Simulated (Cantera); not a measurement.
Standard-state values (1 bar) from the NASA 1993 polynomials, evaluated with Cantera. Values are per mole of reaction as written; species without (g) are pure solids or liquids, kept so even where they would boil at 1 bar. VO: taken at fixed stoichiometry.

**Question.** Between 350 and 2150 K, where is each reaction favourable under standard conditions?
- 4 VO + H2O2(g) ⇌ 2 H(g) + 2 V2O3

**Answer.** 
- 4 VO + H2O2(g) ⇌ 2 H(g) + 2 V2O3: ΔG° is -151 kJ at 350 K and -260 kJ at 2150 K; it stays negative (K > 1). ΔH° is -327 kJ and ΔS° -31 J/K at 2150 K.
